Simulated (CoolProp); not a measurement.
The fluid at 298.15 K and 2.66 MPa flows at 0.86 m/s in a round tube of 2 mm bore and 1.5 µm roughness, fully developed (64/Re and Nu = 3.66 if laminar; Colebrook and Gnielinski if turbulent). The same conditions are run with several fluids, on thermodynamics alone (safety and materials aside).

Model: reference Helmholtz-energy equation of state of each fluid (CH2F2 (R32): Tillner-Roth 1997; water: Wagner 2002; n-dodecane: Lemmon 2004; n-decane: Lemmon 2006; propylene: Lemmon 2013), in CoolProp.

| fluid | Reynolds number | Darcy friction factor | pressure drop (Pa/m) | heat-transfer coefficient (W/(m² K)) | mass flow (kg/h) |
|---|---|---|---|---|---|
| CH2F2 (R32) | 14600 | [?] | 5250 | 4220 | 9.41 |
| water | [?] | [?] | 6120 | 1110 | [?] |
| n-dodecane | 916 | 0.0698 | [?] | 249 | 7.27 |
| n-decane | 1430 | [?] | 6020 | 239 | [?] |
| propylene | 9000 | 0.0328 | 3100 | [?] | 4.97 |

What belongs in the gaps?


- CH2F2 (R32), Darcy friction factor: 0.0293
- water, Reynolds number: 1930
- water, Darcy friction factor: 0.0332
- water, mass flow (kg/h): 9.71
- n-dodecane, pressure drop (Pa/m): 9660
- n-decane, Darcy friction factor: 0.0447
- n-decane, mass flow (kg/h): 7.09
- propylene, heat-transfer coefficient (W/(m² K)): 2640

Transport values come from each fluid's own correlations; those of CH2F2 (R32), propylene are estimates that may be off by 10 % or more.
